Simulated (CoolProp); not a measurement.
A single-stage vapour-compression cycle with the fluid: evaporating at 259.15 K (dew point), condensing at 301.15 K (bubble point), superheat 5 K, subcooling 0 K, compressor efficiency 0.8, no pressure losses. The same conditions are run with several fluids, on thermodynamics alone (safety and materials aside).

Computed with CoolProp (reference Helmholtz-energy equation of state of each fluid (C3F8 (R218): Lemmon 2006; cis-2-butene: Lemmon 2005; R141b: Lemmon 2006; isopentane: Lemmon 2006; R404A: Lemmon 2003; R125: Lemmon 2005)). Blends and air are pseudo-pure fits.

```json
[
 {"fluid": "C3F8 (R218)", "cooling COP": "3.26", "pressure ratio": "3.67", "discharge temperature (K)": "301.2", "refrigerating effect (kJ/kg)": "53.9", "volumetric capacity (kJ/m³)": "1300"},
 {"fluid": "cis-2-butene", "cooling COP": "4.28", "pressure ratio": "4.82", "discharge temperature (K)": "324.8", "refrigerating effect (kJ/kg)": "346", "volumetric capacity (kJ/m³)": "442"},
 {"fluid": "R141b", "cooling COP": "4.35", "pressure ratio": "6.16", "discharge temperature (K)": "327.3", "refrigerating effect (kJ/kg)": "200", "volumetric capacity (kJ/m³)": "153"},
 {"fluid": "isopentane", "cooling COP": "4.22", "pressure ratio": "5.62", "discharge temperature (K)": "309.4", "refrigerating effect (kJ/kg)": "289", "volumetric capacity (kJ/m³)": "174"},
 {"fluid": "R404A", "cooling COP": "3.69", "pressure ratio": "3.63", "discharge temperature (K)": "317.0", "refrigerating effect (kJ/kg)": "122", "volumetric capacity (kJ/m³)": "2270"},
 {"fluid": "R125", "cooling COP": "3.59", "pressure ratio": "3.55", "discharge temperature (K)": "312.3", "refrigerating effect (kJ/kg)": "93.2", "volumetric capacity (kJ/m³)": "2390"}
]
```

The compression ends wet for: C3F8 (R218).
